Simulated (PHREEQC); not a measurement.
PHREEQC input (ion-association model, phreeqc.dat):

```
SOLUTION 1
  temp 25
  units mol/kgw
  pH 7 charge
  S(6) 0.1667
  Zn 0.0067
  Cl 0.00047
  Na 0.00047
  Fe(2) 0.16
END
```

Output (species under 1e-12 mol/kgw left out):

```
Initial solution 1.

-----------------------------Solution composition------------------------------

	Elements           Molality       Moles

	Cl                4.700e-04   4.700e-04
	Fe(2)             1.600e-01   1.600e-01
	Na                4.700e-04   4.700e-04
	S(6)              1.667e-01   1.667e-01
	Zn                6.700e-03   6.700e-03

----------------------------Description of solution----------------------------

                                       pH  =   5.809      Charge balance
                                       pe  =   4.000
    Specific Conductance (µS/cm,  25°C)  = 12718
                        Density (g/cm³)  =   1.02127
                               Volume (L)  =   1.00405
                        Activity of water  =   0.996
                 Ionic strength (mol/kgw)  =   3.439e-01
                       Mass of water (kg)  =   1.000e+00
                 Total alkalinity (eq/kg)  =   5.389e-17
                       Temperature (°C)  =  25.00
                  Electrical balance (eq)  =   9.277e-14
 Percent error, 100*(Cat-|An|)/(Cat+|An|)  =   0.00
                               Iterations  =  13
                                  Total H  = 1.110124e+02
                                  Total O  = 5.617302e+01

----------------------------Distribution of species----------------------------

                                               Log       Log       Log    mole V
   Species          Molality    Activity  Molality  Activity     Gamma  cm³/mol

   H+              1.997e-06   1.553e-06    -5.700    -5.809    -0.109      0.00
   OH-             9.794e-09   6.491e-09    -8.009    -8.188    -0.179     -3.21
   H2O             5.551e+01   9.957e-01     1.744    -0.002     0.000     18.07
Cl            4.700e-04
   Cl-             4.557e-04   3.080e-04    -3.341    -3.511    -0.170     18.58
   FeCl+           1.351e-05   9.881e-06    -4.869    -5.005    -0.136     (0)
   ZnCl+           7.387e-07   5.007e-07    -6.132    -6.300    -0.169    -14.84
   ZnOHCl          3.650e-09   3.950e-09    -8.438    -8.403     0.034     (0)
   ZnCl2           1.492e-10   1.615e-10    -9.826    -9.792     0.034    102.03
Fe(2)         1.600e-01
   Fe+2            8.340e-02   2.324e-02    -1.079    -1.634    -0.555    -21.04
   FeSO4           7.658e-02   8.289e-02    -1.116    -1.082     0.034     18.97
   FeCl+           1.351e-05   9.881e-06    -4.869    -5.005    -0.136     (0)
   FeOH+           6.694e-06   4.713e-06    -5.174    -5.327    -0.152     (0)
   FeHSO4+         1.157e-06   8.459e-07    -5.937    -6.073    -0.136     (0)
   Fe(OH)2         2.377e-11   2.573e-11   -10.624   -10.590     0.034     (0)
Na            4.700e-04
   Na+             4.264e-04   3.094e-04    -3.370    -3.509    -0.139     -0.77
   NaSO4-          4.359e-05   3.110e-05    -4.361    -4.507    -0.147     18.90
S(6)          1.667e-01
   SO4-2           8.421e-02   2.006e-02    -1.075    -1.698    -0.623     16.61
   FeSO4           7.658e-02   8.289e-02    -1.116    -1.082     0.034     18.97
   ZnSO4           2.623e-03   2.839e-03    -2.581    -2.547     0.034     21.71
   Zn(SO4)2-2      1.619e-03   4.629e-04    -2.791    -3.335    -0.544     -8.49
   NaSO4-          4.359e-05   3.110e-05    -4.361    -4.507    -0.147     18.90
   HSO4-           4.140e-06   3.027e-06    -5.383    -5.519    -0.136     40.77
   FeHSO4+         1.157e-06   8.459e-07    -5.937    -6.073    -0.136     (0)
Zn            6.700e-03
   ZnSO4           2.623e-03   2.839e-03    -2.581    -2.547     0.034     21.71
   Zn+2            2.457e-03   6.039e-04    -2.610    -3.219    -0.609    -24.32
   Zn(SO4)2-2      1.619e-03   4.629e-04    -2.791    -3.335    -0.544     -8.49
   ZnCl+           7.387e-07   5.007e-07    -6.132    -6.300    -0.169    -14.84
   ZnOH+           5.808e-07   4.247e-07    -6.236    -6.372    -0.136     (0)
   ZnOHCl          3.650e-09   3.950e-09    -8.438    -8.403     0.034     (0)
   Zn(OH)2         2.889e-09   3.127e-09    -8.539    -8.505     0.034     (0)
   ZnCl2           1.492e-10   1.615e-10    -9.826    -9.792     0.034    102.03

------------------------------Saturation indices-------------------------------

  Phase               SI** log IAP   log K(298 K,   1 atm)

  H2(g)           -19.67    -22.77   -3.10  H2
  H2O(g)           -1.50     -0.00    1.50  H2O
  Halite           -8.59     -7.02    1.57  NaCl
  Melanterite      -1.14     -3.34   -2.21  FeSO4:7H2O
  O2(g)           -43.96    -46.85   -2.89  O2
  Zn(OH)2(e)       -3.10      8.40   11.50  Zn(OH)2

**For a gas, SI = log10(fugacity). Fugacity = pressure * phi / 1 atm.
  For ideal gases, phi = 1.
```

No solid was allowed to form. Rows of some solids may be left out of the saturation table. The pe isn't typed and stays at its default of 4, so the indices of metals, sulfur and redox gases mean little.
